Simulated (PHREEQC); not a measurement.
2.1 mol of Quartz (SiO2) reacts with 1 kg of water at 60 °C by the database's rate law, with 1.2 m² per mol, salt factor 1. Oxygen alone is held at its pressure in air (log pO2 = -0.68). No CO2 enters from the air. No other solid was allowed to form.

Equilibrium calculation in PHREEQC: ion-association model, phreeqc.dat.

| time (s) | pH | dissolved Si (mol/kgw) | SI of Quartz |
|---|---|---|---|
| 40000 | 6.51 | 9.28e-8 | -3.51 |
| 63400 | 6.51 | 1.47e-7 | -3.31 |
| 100000 | 6.51 | 2.32e-7 | -3.12 |
| 159000 | 6.51 | 3.69e-7 | -2.91 |
| 252000 | 6.51 | 5.84e-7 | -2.71 |
| 400000 | 6.51 | 9.27e-7 | -2.51 |
| 634000 | 6.51 | 1.47e-6 | -2.31 |
| 1000000 | 6.51 | 2.31e-6 | -2.12 |
| 1590000 | 6.50 | 3.67e-6 | -1.92 |
| 2520000 | 6.50 | 5.79e-6 | -1.72 |
| 4000000 | 6.50 | 9.14e-6 | -1.52 |
| 6340000 | 6.50 | 1.44e-5 | -1.32 |
| 1.00e7 | 6.49 | 2.23e-5 | -1.13 |
| 1.59e7 | 6.48 | 3.47e-5 | -0.94 |
| 2.52e7 | 6.47 | 5.32e-5 | -0.76 |
| 4.00e7 | 6.45 | 7.99e-5 | -0.58 |

Constants without temperature data keep their 25 °C values here.
